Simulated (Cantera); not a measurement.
Charge: 1 mol acetone, 0.2 mol H2O, 37 mol N2, held at 2448.15 K and 11000 Pa.

These are equilibrium values from Cantera (NASA tables, ideal gas, pure condensed phases), not measurements of a reactor. Candidate condensed phases: C, C6H6, C7H8, C8H18, H2O; 136 gas species. The feed counts by its element totals alone. Equilibrium is a limit: real reactors are often held back by kinetics, nucleation or transport.

Base state: N2 0.879, H2 0.0608, CO 0.0288, H 0.0148, HCN 0.0143, HNC 0.00158, C2H2 (acetylene) 0.000526, CN 0.000188 (mole fractions); condensed: C(graphite).

Task: What changes in the equilibrium state with this change: H2O from 0.2 to 3.4 mol?

Result: 
| species | before | after |
|---|---|---|
| N2 | 0.879 | 0.789 |
| H2 | 0.0608 | 0.101 |
| CO | 0.0288 | 0.0614 |
| H2O | 5.33e-9 | 0.0260 |
| HCN | 0.0143 | 1.27e-8 |
| H | 0.0148 | 0.0190 |
| CO2 | <1e-9 | 0.00262 |
| HNC | 0.00158 | 1.39e-9 |
| OH | <1e-9 | 0.000959 |
| C2H2 (acetylene) | 0.000526 | <1e-9 |
| C(graphite), mol | 1.08 | 0 |

Task: What changes in the equilibrium state with this change: acetone replaced by C2H5OH?

Result: 
| species | before | after |
|---|---|---|
| N2 | 0.879 | 0.879 |
| H2 | 0.0608 | 0.0608 |
| CO | 0.0288 | 0.0288 |
| HNC | 0.00158 | 0.00158 |
| C2N2 | 4.97e-5 | 4.97e-5 |
| HCN | 0.0143 | 0.0143 |
| H | 0.0148 | 0.0148 |
| CN | 0.000188 | 0.000188 |
| C2H2 (acetylene) | 0.000526 | 0.000526 |
| C(graphite), mol | 1.08 | 0.0786 |

Task: What changes in the equilibrium state with this change: temperature from 2448.15 K to 1598.15 K?

Result: 
```tsv
species	before	after
N2	0.879	0.893
H2	0.0608	0.0770
CO	0.0288	0.0290
H	0.0148	4.46e-5
HCN	0.0143	0.000531
CN	0.000188	2.23e-9
C2N2	4.97e-5	1.44e-8
C2H2 (acetylene)	0.000526	2.08e-6
HNC	0.00158	1.21e-5
C(graphite), mol	1.08	1.78
```
